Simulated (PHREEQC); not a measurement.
0.12 mol of Quartz (SiO2) reacts with 1 kg of water at 10 °C by the database's rate law, with 18 m² per mol, salt factor 1. O2 is buffered at 0.21 atm. CO2 is held at log p = -2.5 (atm). Precipitation was switched off in this run.

Base run: PHREEQC, ion-association model, phreeqc.dat. Each further column changes one thing. The table gives dissolved Si (mol/kgw).

```json
[
 {"time (s)": "40000", "base": "2.57e-10", "surface area ten times larger": "2.57e-9", "temperature from 10 to 25 °C": "1.76e-9"},
 {"time (s)": "100000", "base": "6.42e-10", "surface area ten times larger": "6.41e-9", "temperature from 10 to 25 °C": "4.39e-9"},
 {"time (s)": "252000", "base": "1.62e-9", "surface area ten times larger": "1.62e-8", "temperature from 10 to 25 °C": "1.11e-8"},
 {"time (s)": "634000", "base": "4.07e-9", "surface area ten times larger": "4.07e-8", "temperature from 10 to 25 °C": "2.78e-8"},
 {"time (s)": "1590000", "base": "1.02e-8", "surface area ten times larger": "1.02e-7", "temperature from 10 to 25 °C": "6.98e-8"},
 {"time (s)": "2520000", "base": "1.62e-8", "surface area ten times larger": "1.61e-7", "temperature from 10 to 25 °C": "1.11e-7"},
 {"time (s)": "6340000", "base": "4.07e-8", "surface area ten times larger": "4.05e-7", "temperature from 10 to 25 °C": "2.78e-7"},
 {"time (s)": "1.59e7", "base": "1.02e-7", "surface area ten times larger": "1.01e-6", "temperature from 10 to 25 °C": "6.95e-7"},
 {"time (s)": "4.00e7", "base": "2.56e-7", "surface area ten times larger": "2.51e-6", "temperature from 10 to 25 °C": "1.74e-6"}
]
```

Away from 25 °C the constants follow the database's enthalpies or fits; those with neither stay at their 25 °C values.
